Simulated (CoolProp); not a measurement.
A single-stage vapour-compression cycle with the fluid: evaporating at 261.15 K (dew point), condensing at 303.15 K (bubble point), superheat 2 K, subcooling 2 K, compressor efficiency 0.7, no pressure losses. The same conditions are run with several fluids, on thermodynamics alone (safety and materials aside).

Model: reference Helmholtz-energy equation of state of each fluid (R125: Lemmon 2005; R1234ze(E): Thol 2016; R152A: Outcalt 1996; trans-2-butene: Lemmon 2005; R115: Lemmon 2016; chloromethane (R40): Thol 2014), in CoolProp.

```
fluid                cooling COP  pressure ratio  discharge temperature (K)  refrigerating effect (kJ/kg)  volumetric capacity (kJ/m³)
-------------------  -----------  --------------  -------------------------  ----------------------------  ---------------------------
R125                        3.21            3.48                      314.7                          91.8                         2570
R1234ze(E)                  3.59            4.25                      315.8                           140                         1040
R152A                       3.72            4.11                      336.8                           252                         1350
trans-2-butene              3.79            4.54                      323.6                           330                          524
R115                        3.25            3.47                      306.7                          73.6                         1690
chloromethane (R40)         3.75            4.01                      378.7                           353                         1420
```
